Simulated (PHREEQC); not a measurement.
PHREEQC input (ion-association model, phreeqc.dat):

```
SOLUTION 1
  temp 25
  units mmol/kgw
  pH 7 charge
  F 8.4
  N(-3) 1
  Si 0.00091
END
```

Output (species under 1e-10 mol/kgw left out):

```
Initial solution 1.

-----------------------------Solution composition------------------------------

	Elements           Molality       Moles

	F                 8.400e-03   8.400e-03
	N(-3)             1.000e-03   1.000e-03
	Si                9.100e-07   9.100e-07

----------------------------Description of solution----------------------------

                                       pH  =   2.807      Charge balance
                                       pe  =   4.000
    Specific Conductance (µS/cm,  25°C)  = 759
                        Density (g/cm³)  =   0.99714
                               Volume (L)  =   1.00305
                        Activity of water  =   1.000
                 Ionic strength (mol/kgw)  =   2.643e-03
                       Mass of water (kg)  =   1.000e+00
                 Total alkalinity (eq/kg)  =  -7.400e-03
                       Temperature (°C)  =  25.00
                  Electrical balance (eq)  =  -7.844e-18
 Percent error, 100*(Cat-|An|)/(Cat+|An|)  =  -0.00
                               Iterations  =  19
                                  Total H  = 1.110238e+02
                                  Total O  = 5.550622e+01

----------------------------Distribution of species----------------------------

                                               Log       Log       Log    mole V
   Species          Molality    Activity  Molality  Activity     Gamma  cm³/mol

   H+              1.642e-03   1.558e-03    -2.785    -2.807    -0.023      0.00
   H2O             5.551e+01   9.998e-01     1.744    -0.000     0.000     18.07
F             8.400e-03
   HF              5.698e-03   5.702e-03    -2.244    -2.244     0.000     12.50
   F-              2.583e-03   2.440e-03    -2.588    -2.613    -0.025     -1.30
   HF2-            5.649e-05   5.339e-05    -4.248    -4.273    -0.025     22.08
   SiF6-2          9.096e-07   7.280e-07    -6.041    -6.138    -0.097     42.65
N(-3)         1.000e-03
   NH4+            1.000e-03   9.437e-04    -3.000    -3.025    -0.025     17.98
   NH3             3.450e-10   3.452e-10    -9.462    -9.462     0.000     24.42
Si            9.100e-07
   SiF6-2          9.096e-07   7.280e-07    -6.041    -6.138    -0.097     42.65
   H4SiO4          3.861e-10   3.864e-10    -9.413    -9.413     0.000     52.08

------------------------------Saturation indices-------------------------------

  Phase               SI** log IAP   log K(298 K,   1 atm)

  Chalcedony       -5.86     -9.41   -3.55  SiO2
  H2(g)           -13.66    -16.76   -3.10  H2
  H2O(g)           -1.50     -0.00    1.50  H2O
  NH3(g)          -11.26     -9.46    1.80  NH3
  O2(g)           -55.96    -58.85   -2.89  O2
  Quartz           -5.43     -9.41   -3.98  SiO2
  SiO2(a)          -6.70     -9.41   -2.71  SiO2

**For a gas, SI = log10(fugacity). Fugacity = pressure * phi / 1 atm.
  For ideal gases, phi = 1.
```

This is a speciation only: nothing precipitates in the calculation. SiF6-2 is the database's only silicon fluoride. Rows of some solids may be left out of the saturation table. The pe isn't typed and stays at its default of 4, so the indices of metals, sulfur and redox gases mean little.
